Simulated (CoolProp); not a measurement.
The fluid at 400.25 K and 0.793 MPa is throttled through a valve to 0.513 MPa with no heat exchange. The same conditions are run with several fluids, on thermodynamics alone (safety and materials aside).

Values from CoolProp's reference Helmholtz-energy equation of state of each fluid (CH3F (R41): Lemmon 2006; R1123: Akasaka 2020; chlorine: Thol 2021; R143a: Lemmon and Jacobsen 2000; hydrogen sulfide: Lemmon 2006).

```json
[
 {"fluid": "CH3F (R41)", "temperature change (K)": "-2.2", "final density (kg/m³)": "5.36"},
 {"fluid": "R1123", "temperature change (K)": "-1.7", "final density (kg/m³)": "13.0"},
 {"fluid": "chlorine", "temperature change (K)": "-4.1", "final density (kg/m³)": "11.3"},
 {"fluid": "R143a", "temperature change (K)": "-2.2", "final density (kg/m³)": "13.4"},
 {"fluid": "hydrogen sulfide", "temperature change (K)": "-2.5", "final density (kg/m³)": "5.37"}
]
```
